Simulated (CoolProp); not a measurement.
The fluid at 315.37 K and 0.0315 MPa is compressed adiabatically to 0.122 MPa with isentropic efficiency 0.85. The same conditions are run with several fluids, on thermodynamics alone (safety and materials aside).

The numbers come from the reference Helmholtz-energy equation of state of each fluid (isopentane: Lemmon 2006; R410A: Lemmon 2003; ethane: Bücker 2006; R1336mzz(Z): McLinden 2020; ammonia: Gao 2020) in CoolProp. Blends and air are pseudo-pure fits.

**Question.** Rank isopentane, R410A, ethane, R1336mzz(Z), ammonia by work (kJ/kg), highest first.

**Answer.** ammonia (286), ethane (153), R410A (62.8), isopentane (59.4), R1336mzz(Z) (25.8)

```
fluid        final temperature (K)  final density (kg/m³)
-----------  ---------------------  ---------------------
isopentane                   349.7                   3.13
R410A                        386.7                   2.77
ethane                       393.1                   1.13
R1336mzz(Z)                  345.9                   7.24
ammonia                      443.7                  0.565
```
